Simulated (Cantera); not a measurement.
Source: NASA polynomial tables (part measured, part estimated), evaluated in Cantera. Values are per mole of reaction as written; species without (g) are pure solids or liquids, kept so even where they would boil at 1 bar.

TiCl2 + 5 TiOCl2(g) ⇌ Ti3O5 + 3 TiCl4

| T (K) | ΔH° (kJ) | ΔS° (J/K) | ΔG° (kJ) | log10 K |
|---|---|---|---|---|
| 300 | (withheld) | (withheld) | (withheld) | (withheld) |
| 425 | -1607.3 | -746.9 | -1289.9 | 158.53 |
| 435 | (withheld) | (withheld) | (withheld) | (withheld) |
| 445 | (withheld) | (withheld) | (withheld) | (withheld) |
| 455 | (withheld) | (withheld) | (withheld) | (withheld) |
| 465 | -1587.4 | -702.4 | -1260.8 | 141.63 |
| 475 | -1585.8 | -699.0 | -1253.8 | 137.87 |
| 485 | -1584.2 | -695.6 | -1246.8 | 134.28 |
| 495 | -1582.6 | -692.4 | -1239.9 | 130.84 |
| 505 | -1581.0 | -689.2 | -1233.0 | 127.53 |
| 515 | -1579.4 | -686.1 | -1226.1 | 124.36 |
| 525 | -1577.8 | -683.0 | -1219.2 | 121.31 |

Problem. What belongs in the gaps?

Solution. 
- 300, ΔH° (kJ): -1628.2
- 300, ΔS° (J/K): -804.8
- 300, ΔG° (kJ): -1386.7
- 300, log10 K: 241.44
- 435, ΔH° (kJ): -1605.6
- 435, ΔS° (J/K): -742.9
- 435, ΔG° (kJ): -1282.5
- 435, log10 K: 154.00
- 445, ΔH° (kJ): -1603.9
- 445, ΔS° (J/K): -739.0
- 445, ΔG° (kJ): -1275.1
- 445, log10 K: 149.66
- 455, ΔH° (kJ): -1589.0
- 455, ΔS° (J/K): -705.9
- 455, ΔG° (kJ): -1267.8
- 455, log10 K: 145.55
